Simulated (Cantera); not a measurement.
Feed: 1 mol C₂H₂, 0.24 mol O₂, 0.38 mol N₂, held at 627 °C and 10.0 Torr.

Equilibrium computed with Cantera from the NASA thermochemical tables; the gas is ideal and each condensed phase is pure. Candidate condensed phases: C, C₆H₆, C₇H₈, C₈H₁₈, H₂O; 136 gas species. The numbers say what is thermodynamically allowed, not how fast it happens.

Base state: H₂ 0.536, CO 0.247, N₂ 0.206, CO₂ 0.00455, H₂O 0.00429, CH₄ 0.00120 (mole fractions); condensed: C(graphite).

Q: What changes in the equilibrium state with this change: C₂H₂ replaced by C?

A: 
| species | before | after |
|---|---|---|
| CO | 0.247 | 0.528 |
| N₂ | 0.206 | 0.451 |
| CO₂ | 0.00455 | 0.0208 |
| H₂ | 0.536 | 0 |
| H₂O | 0.00429 | 0 |
| CH₄ | 0.00120 | 0 |
| C(graphite), mol | 1.53 | 0.537 |
